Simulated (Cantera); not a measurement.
A Cantera script and its output.

```python
import numpy as np
import cantera as ct

gas = ct.Solution("gri30.yaml")
gas.TPX = 523, 120000, {'C2H6': 1, 'O2': 5.15, 'N2': 21.1}
flame = ct.FreeFlame(gas, width=0.035)
flame.set_refine_criteria(ratio=3, slope=0.08, curve=0.16)
flame.transport_model = "mixture-averaged"
flame.solve(loglevel=0, auto=True)
z, T = flame.grid, flame.T
thick = (T[-1] - T[0]) / np.gradient(T, z).max()
show = ['C2H6', 'O2', 'HCO', 'H2', 'C2H4', 'CH2CO']
print(f"laminar burning velocity  {flame.velocity[0] * 100:.3f} cm/s")
print(f"burnt temperature         {T[-1]:.1f} K")
print(f"thermal thickness         {thick * 1e3:.4f} mm")
print(f"grid points               {len(z)}")
z0 = z[flame.heat_release_rate.argmax()]
print(f"{'z/mm':>9s}{'T/K':>9s}{'u/(m/s)':>9s}" + "".join(f"{s:>11s}" for s in show))
rows = []
for k in (-3, -2, -1.5, -1, -0.5, -0.25, 0, 0.25, 0.5, 1, 2, 4, 8):
    zz = z0 + k * thick
    rows.append([k * thick, np.interp(zz, z, T), np.interp(zz, z, flame.velocity),
                 *(np.interp(zz, z, flame.X[gas.species_index(s)]) for s in show)])
    print(f"{rows[-1][0] * 1e3:9.3f}{rows[-1][1]:9.1f}{rows[-1][2]:9.3f}" + "".join(f"{x:11.3e}" for x in rows[-1][3:]))
```

Result:

```
laminar burning velocity  54.796 cm/s
burnt temperature         1941.0 K
thermal thickness         0.3960 mm
grid points               138
     z/mm      T/K  u/(m/s)       C2H6         O2        HCO         H2       C2H4      CH2CO
   -1.188    523.7    0.549  3.667e-02  1.888e-01  1.815e-18  5.995e-04  1.192e-06  3.518e-08
   -0.792    527.3    0.553  3.661e-02  1.884e-01  9.862e-17  1.302e-03  9.569e-06  3.400e-07
   -0.594    539.0    0.566  3.644e-02  1.873e-01  2.725e-15  2.073e-03  4.619e-05  1.955e-06
   -0.396    600.8    0.634  3.522e-02  1.818e-01  1.832e-12  3.408e-03  3.282e-04  1.790e-05
   -0.198    891.6    0.954  2.568e-02  1.551e-01  5.813e-08  5.397e-03  2.350e-03  1.797e-04
   -0.099   1202.9    1.301  1.204e-02  1.253e-01  3.497e-06  6.399e-03  3.859e-03  4.803e-04
    0.000   1521.5    1.660  9.603e-04  9.167e-02  2.423e-05  6.047e-03  1.703e-03  5.978e-04
    0.099   1652.9    1.800  2.938e-06  7.406e-02  4.114e-06  3.805e-03  6.607e-05  1.019e-04
    0.198   1708.0    1.852  3.730e-09  6.778e-02  1.744e-07  2.787e-03  1.045e-06  5.584e-06
    0.396   1778.6    1.918  2.324e-14  6.310e-02  7.799e-09  2.263e-03  3.892e-10  1.497e-08
    0.792   1850.0    1.987  2.674e-21  6.035e-02  1.721e-09  1.527e-03  1.025e-15  8.806e-13
    1.584   1901.1    2.036  2.277e-28  5.912e-02  2.453e-10  7.343e-04  2.703e-22  5.884e-18
    3.168   1927.7    2.061 -5.940e-31  5.868e-02  2.304e-11  2.820e-04  5.427e-29  3.591e-21
```

Cantera simulation using GRI-Mech 3.0 (53 species, 325 reactions); the numbers are that mechanism's predictions, not measurements. Burning velocities carry a grid error of a few per cent, more on coarse grids.
